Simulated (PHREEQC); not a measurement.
# Acid mine or pickling water

Model water analysis in mmol/kgw, 25 °C, pH 4.12, pe 11.3: Na 4.4; K 1.57; Ca 5.32; Mg 3.34; Cl 4.82; S(6) 10.3; Al 0.323; Cd 0.00884; Mn(2) 0.109; Cu(2) 0.00332; Ba 0.00614.

Cl is adjusted to close the charge balance.
Valence states are taken as typed.

Equilibrium calculation in PHREEQC: ion-association model, phreeqc.dat.

Task: Give the saturation index SI = log(IAP/K) of Gypsum (CaSO4:2H2O), Barite (BaSO4), Gibbsite (Al(OH)3), Al(OH)3(a) (Al(OH)3), before anything precipitates. Which could form?

Result: Gypsum -0.52; Barite +1.63; Gibbsite -0.54; Al(OH)3(a) -3.23. Supersaturated: Barite. (pH 4.12.)

A positive SI says that a solid can form, not how fast.
